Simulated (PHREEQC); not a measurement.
Solution (25 °C): 5.2 mmol/kgw NaAsO2 and 2.1 mmol/kgw NaHCO3. Closed to the air; pH follows from the charge balance.

All values are PHREEQC results (ion-association model, wateq4f.dat), not measurements.

```yaml
pH: 9.87
ionic_strength: 0.00787 mol/kgw
total_alkalinity: 7.30 meq/kg
```

```csv
species,molality,activity,log γ
Na+,0.00724,0.00660,-0.040
H2AsO3-,0.00443,0.00403,-0.040
HCO3-,0.00140,0.00128,-0.039
H3AsO3,0.000773,0.000775,0.001
CO3-2,0.000633,0.000442,-0.156
OH-,8.09e-5,7.36e-5,-0.041
NaCO3-,5.94e-5,5.43e-5,-0.039
NaHCO3,4.75e-6,4.76e-6,0.001
CO2,3.91e-7,3.92e-7,0.001
HAsO3-2,8.58e-8,5.92e-8,-0.161
```

This is a speciation only: nothing precipitates in the calculation.
